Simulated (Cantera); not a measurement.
Standard-state values (1 bar) from the NASA 1993 polynomials, evaluated with Cantera. Values are per mole of reaction as written; species without (g) are pure solids or liquids, kept so even where they would boil at 1 bar.

Problem. Between 300 and 1675 K, where is each reaction favourable under standard conditions?
- SrF2 + O(g) → 2 F(g) + SrO
- O2(g) + 2 SrF2 → 2 F2(g) + 2 SrO

Solution. 
- SrF2 + O(g) → 2 F(g) + SrO: ΔG° is 496 kJ at 300 K and 327 kJ at 1675 K; it stays positive (K < 1). ΔH° is 507 kJ and ΔS° 107 J/K at 1675 K.
- O2(g) + 2 SrF2 → 2 F2(g) + 2 SrO: ΔG° is 1207 kJ at 300 K and 1035 kJ at 1675 K; it stays positive (K < 1). ΔH° is 1187 kJ and ΔS° 91 J/K at 1675 K.
